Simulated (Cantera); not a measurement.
An isothermal, constant-pressure homogeneous reactor starts with C2H6 : O2 : N2 = 0.0087 : 0.021 : 1 (molar parts), at 1048 K and 9.87 atm. Integrator tolerance rtol = 1e-08.

Model: GRI-Mech 3.0 (53 species, 325 reactions), integrated in Cantera. The temperature is held fixed by assumption; the heat of reaction is taken as removed at once.

Problem. What does this change do: temperature 1048 to 1500 K?

Solution. 
| quantity | before | after |
|---|---|---|
| x(C2H6) at 20.0 s | 8.74e-6 (gas-phase equilibrium <1e-12) | 1.94e-9 (gas-phase equilibrium <1e-12) |
| x(O2) at 20.0 s | 2.12e-8 (gas-phase equilibrium <1e-12) | 1.38e-12 (gas-phase equilibrium 1.34e-12) |
| x(NO) at 20.0 s | 1.73e-11 (gas-phase equilibrium <1e-12) | 8.84e-9 (gas-phase equilibrium 3.43e-9) |
| x(H2O) at 20.0 s | 0.0212 (gas-phase equilibrium 0.0137) | 0.0165 (gas-phase equilibrium 0.0165) |
| x(HCN) at 20.0 s | 5.48e-11 (gas-phase equilibrium 1.89e-8) | 2.15e-7 (gas-phase equilibrium 1.13e-8) |
| x(NO2) at 20.0 s | <1e-12 (gas-phase equilibrium <1e-12) | <1e-12 (gas-phase equilibrium <1e-12) |
